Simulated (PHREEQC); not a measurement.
# Metal-bearing waste water: an equilibrium model

Dissolve 0.0066 mol Al2(SO4)3, 0.00066 mol CuCl2 and 0.95 mol NaCl per kg of water at 20 °C. Closed to the air; pH follows from the charge balance.

The numbers come from PHREEQC with the ion-association model, phreeqc.dat.

Give the saturation index SI = log(IAP/K) of Halite (NaCl), Gibbsite (Al(OH)3), Al(OH)3(a) (Al(OH)3), before anything precipitates. Which could form?

Halite -1.96; Gibbsite +0.05; Al(OH)3(a) -2.68. Supersaturated: Gibbsite. (pH 3.90.)

Caution: at this ionic strength the ion-association model is outside its range; a Pitzer model would be the better tool where its parameters exist.
